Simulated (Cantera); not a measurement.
Predominance diagram of Ca at 1625 K against the partial pressures of O2 and Cl2 (log10, bar). Cantera with NASA thermochemical tables; ideal gases at 1 bar, condensed phases pure. Candidates: Ca(l), CaCl2(l), CaO(s). Only these pure phases compete in this equilibrium. Not in the tables: oxide halides.

```
log p(Cl2) \ log p(O2)
        columns: -27, -25.6, -24.2, -22.7, -21.3, -19.9, -18.5, -17.1, -15.6, -14.2, -12.8, -11.4, -9.9, -8.5, -7.1, -5.7, -4.3, -2.8, -1.4, 0
      0  A A A A A A A A A A A A A A A A A A A A
   -1.3  A A A A A A A A A A A A A A A A A A A A
   -2.7  A A A A A A A A A A A A A A A A A A A A
     -4  A A A A A A A A A A A A A A A A A A A B
   -5.3  A A A A A A A A A A A A A A A A A B B B
   -6.7  A A A A A A A A A A A A A A A B B B B B
     -8  A A A A A A A A A A A A A B B B B B B B
   -9.3  A A A A A A A A A A A B B B B B B B B B
  -10.7  A A A A A A A A A B B B B B B B B B B B
    -12  A A A A A A A B B B B B B B B B B B B B
  -13.3  A A A A A B B B B B B B B B B B B B B B
  -14.7  A A A B B B B B B B B B B B B B B B B B
    -16  A A B B B B B B B B B B B B B B B B B B
```

A: CaCl2(l); B: CaO(s).
